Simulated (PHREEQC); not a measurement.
PHREEQC input (ion-association model, phreeqc.dat):

```
SOLUTION 1
  temp 35
  units mol/kgw
  pH 7 charge
  S(6) 0.055
  N(5) 0.39
  Al 0.13
  C(4) 1 CO2(g) -3.4
END
```

Output (species under 1e-08 mol/kgw left out):

```
Initial solution 1.

-----------------------------Solution composition------------------------------

	Elements           Molality       Moles

	Al                1.300e-01   1.300e-01
	C(4)              8.987e-06   8.987e-06  Equilibrium with CO2(g)
	N(5)              3.900e-01   3.900e-01
	S(6)              5.500e-02   5.500e-02

----------------------------Description of solution----------------------------

                                       pH  =   1.132      Charge balance
                                       pe  =   4.000
    Specific Conductance (µS/cm,  35°C)  = 59182
                        Density (g/cm³)  =   1.01788
                               Volume (L)  =   1.01494
                        Activity of water  =   0.989
                 Ionic strength (mol/kgw)  =   6.957e-01
                       Mass of water (kg)  =   1.000e+00
                 Total alkalinity (eq/kg)  =  -1.100e-01
                       Total CO2 (mol/kg)  =   8.987e-06
                       Temperature (°C)  =  35.00
                  Electrical balance (eq)  =   2.367e-09
 Percent error, 100*(Cat-|An|)/(Cat+|An|)  =   0.00
                               Iterations  =  21
                                  Total H  = 1.111225e+02
                                  Total O  = 5.689624e+01

----------------------------Distribution of species----------------------------

                                               Log       Log       Log    mole V
   Species          Molality    Activity  Molality  Activity     Gamma  cm³/mol

   H+              9.838e-02   7.385e-02    -1.007    -1.132    -0.125      0.00
   H2O             5.551e+01   9.892e-01     1.744    -0.005     0.000     18.12
Al            1.300e-01
   Al+3            9.241e-02   7.001e-03    -1.034    -2.155    -1.121    -40.72
   AlSO4+          3.595e-02   2.303e-02    -1.444    -1.638    -0.193     (0)
   Al(SO4)2-       1.091e-03   6.988e-04    -2.962    -3.156    -0.193     (0)
   AlHSO4+2        5.412e-04   1.669e-04    -3.267    -3.778    -0.511     (0)
   AlOH+2          8.758e-06   1.761e-06    -5.058    -5.754    -0.697    -26.88
C(4)          8.987e-06
   CO2             8.987e-06   1.055e-05    -5.046    -4.977     0.070     34.92
N(5)          3.900e-01
   NO3-            3.900e-01   2.259e-01    -0.409    -0.646    -0.237     31.11
S(6)          5.500e-02
   AlSO4+          3.595e-02   2.303e-02    -1.444    -1.638    -0.193     (0)
   HSO4-           1.109e-02   8.265e-03    -1.955    -2.083    -0.128     41.57
   SO4-2           5.240e-03   9.175e-04    -2.281    -3.037    -0.757     18.81
   Al(SO4)2-       1.091e-03   6.988e-04    -2.962    -3.156    -0.193     (0)
   AlHSO4+2        5.412e-04   1.669e-04    -3.267    -3.778    -0.511     (0)

------------------------------Saturation indices-------------------------------

  Phase               SI** log IAP   log K(308 K,   1 atm)

  Al(OH)3(a)       -8.94      1.23   10.17  Al(OH)3
  CO2(g)           -3.40     -4.98   -1.58  CO2	 Pressure   0.0 atm, phi 1.000
  Gibbsite         -6.34      1.23    7.57  Al(OH)3
  H2(g)           -10.33    -13.46   -3.12  H2
  H2O(g)           -1.26     -0.00    1.26  H2O
  O2(g)           -59.40    -62.36   -2.96  O2

**For a gas, SI = log10(fugacity). Fugacity = pressure * phi / 1 atm.
  For ideal gases, phi = 1.
```

Precipitation was switched off in this run. Rows of some solids may be left out of the saturation table. The pe isn't typed and stays at its default of 4, so the indices of metals, sulfur and redox gases mean little. The printed conductance leaves out ions that have no diffusion coefficient in the database. Solids whose constants lack an enthalpy keep their 25 °C log K in the table.
